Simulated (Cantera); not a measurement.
A closed system holds: 1 mol acetone, 0.44 mol H2, equilibrated at 750 K and 0.100 bar.

Equilibrium computed with Cantera from the NASA thermochemical tables; the gas is ideal and each condensed phase is pure. Candidate condensed phases: C, C6H6, C7H8, C8H18, H2O; 110 gas species. The feed counts by its element totals alone. The numbers say what is thermodynamically allowed, not how fast it happens.

Base state: H2 0.623, H2O 0.171, CH4 0.124, CO2 0.0508, CO 0.0302 (mole fractions); condensed: C(graphite).

Task: What changes in the equilibrium state with this change: pressure from 0.100 bar to 45.0 bar?

Result: 
```
species            before    after
----------------  -------  -------
CH4                 0.124    0.548
H2O                 0.171    0.343
H2                  0.623   0.0617
CO                 0.0302  0.00136
CO2                0.0508   0.0461
C2H6              2.42e-7  4.76e-5
C(graphite), mol     2.32     1.63
```
The ideal-gas law is rough above about 30 bar.
